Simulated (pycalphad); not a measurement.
Source of the numbers: pycalphad with the COST 507 light-alloy database (1999); pressure 1 atm. These are 1990s assessments: newer ones move some temperatures and phases. Kinetics are ignored, which matters at the lower temperatures.

Task: Which phases does Cr-26 at.% Cu hold at 1767 K, with what compositions and amounts?

Result: bcc with <0.01 at.% Cu and liquid with 77.1 at.% Cu. The lever rule gives (26 − 0.0)/(77.1 − 0.0) = 0.34 of liquid and 0.66 of bcc.

Task: Which phases does Cr-33 at.% Cu hold at 1703 K, with what compositions and amounts?

Result: bcc with <0.01 at.% Cu and liquid with 87.7 at.% Cu. The lever rule gives (33 − 0.0)/(87.7 − 0.0) = 0.38 of liquid and 0.62 of bcc.

Task: Which phases does Cr-29 at.% Cu hold at 1672 K, with what compositions and amounts?

Result: bcc with <0.01 at.% Cu and liquid with 90.1 at.% Cu. The lever rule gives (29 − 0.0)/(90.1 − 0.0) = 0.32 of liquid and 0.68 of bcc.

Task: Which phases does Cr-22 at.% Cu hold at 595 K, with what compositions and amounts?

Result: bcc with <0.01 at.% Cu and fcc with >99.99 at.% Cu. The lever rule gives (22 − 0.0)/(100.0 − 0.0) = 0.22 of fcc and 0.78 of bcc.
